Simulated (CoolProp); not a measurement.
The fluid at 293.15 K and 0.482 MPa flows at 0.12 m/s in a round tube of 2 mm bore and 1.5 µm roughness, fully developed (64/Re and Nu = 3.66 if laminar; Colebrook and Gnielinski if turbulent). The same conditions are run with several fluids, on thermodynamics alone (safety and materials aside).

Model: reference Helmholtz-energy equation of state of each fluid (propane: Lemmon 2009; CF4 (R14): Platzer 1990; ethane: Bücker 2006; propylene: Lemmon 2013; CHF3 (R23): Penoncello 2003), in CoolProp. The equations of Platzer and Polt are older, rougher fits.

Question: Rank propane, CF4 (R14), ethane, propylene, CHF3 (R23) by Reynolds number, highest first.

Answer: propane (286), propylene (257), CF4 (R14) (248), CHF3 (R23) (236), ethane (160)

```
fluid       Darcy friction factor  pressure drop (Pa/m)  heat-transfer coefficient (W/(m² K))  mass flow (kg/h)
----------  ---------------------  --------------------  ------------------------------------  ----------------
propane                     0.224                  7.69                                  32.8            0.0130
CF4 (R14)                   0.258                  16.5                                  28.8            0.0241
ethane                      0.401                  8.93                                  38.0           0.00840
propylene                   0.249                  8.09                                  30.9            0.0122
CHF3 (R23)                  0.272                  14.1                                  25.4            0.0196
```

Transport values come from each fluid's own correlations; those of CF4 (R14), propylene are estimates that may be off by 10 % or more.
